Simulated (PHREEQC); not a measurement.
Part of a PHREEQC output (ion-association model, phreeqc.dat) (species under 1e-09 mol/kgw left out):

```
Initial solution 1.

-----------------------------Solution composition------------------------------

	Elements           Molality       Moles

	C(4)              1.309e-05   1.309e-05  Equilibrium with CO2(g)
	Na                1.120e-02   1.120e-02
	S(6)              1.056e-01   1.056e-01

----------------------------Description of solution----------------------------

                                       pH  =   1.027      Charge balance
                                       pe  =   4.000
    Specific Conductance (µS/cm,  25°C)  = 38948
                        Density (g/cm³)  =   1.00387
                               Volume (L)  =   1.00670
                        Activity of water  =   0.996
                 Ionic strength (mol/kgw)  =   1.484e-01
                       Mass of water (kg)  =   1.000e+00
                 Total alkalinity (eq/kg)  =  -2.000e-01
                       Total CO2 (mol/kg)  =   1.309e-05
                       Temperature (°C)  =  25.00
                  Electrical balance (eq)  =   9.444e-15
 Percent error, 100*(Cat-|An|)/(Cat+|An|)  =   0.00
                               Iterations  =  16
                                  Total H  = 1.112124e+02
                                  Total O  = 5.592864e+01

----------------------------Distribution of species----------------------------

                                               Log       Log       Log    mole V
   Species          Molality    Activity  Molality  Activity     Gamma  cm³/mol

   H+              1.162e-01   9.403e-02    -0.935    -1.027    -0.092      0.00
   H2O             5.551e+01   9.960e-01     1.744    -0.002     0.000     18.07
C(4)          1.309e-05
   CO2             1.309e-05   1.355e-05    -4.883    -4.868     0.015     34.43
Na            1.120e-02
   Na+             1.082e-02   8.259e-03    -1.966    -2.083    -0.117     -1.01
   NaSO4-          3.774e-04   2.885e-04    -3.423    -3.540    -0.117     16.96
S(6)          1.056e-01
   HSO4-           8.382e-02   6.371e-02    -1.077    -1.196    -0.119     40.60
   SO4-2           2.140e-02   6.969e-03    -1.670    -2.157    -0.487     15.85
   NaSO4-          3.774e-04   2.885e-04    -3.423    -3.540    -0.117     16.96

------------------------------Saturation indices-------------------------------

  Phase               SI** log IAP   log K(298 K,   1 atm)

  CO2(g)           -3.40     -4.87   -1.47  CO2	 Pressure   0.0 atm, phi 1.000
  H2(g)           -10.10    -13.20   -3.10  H2
  H2O(g)           -1.50     -0.00    1.50  H2O
  O2(g)           -63.08    -65.98   -2.89  O2

**For a gas, SI = log10(fugacity). Fugacity = pressure * phi / 1 atm.
  For ideal gases, phi = 1.
```

Q: What share of the Na does its main species hold, and what mean charge does dissolved Na carry?

A: Na+ holds 97 % of the Na; over all its species the charge per Na is 0.93.

No solid was allowed to form. Complexes and solids missing from the database can't appear. Rows of some solids may be left out of the saturation table. The pe isn't typed and stays at its default of 4, so the indices of metals, sulfur and redox gases mean little.
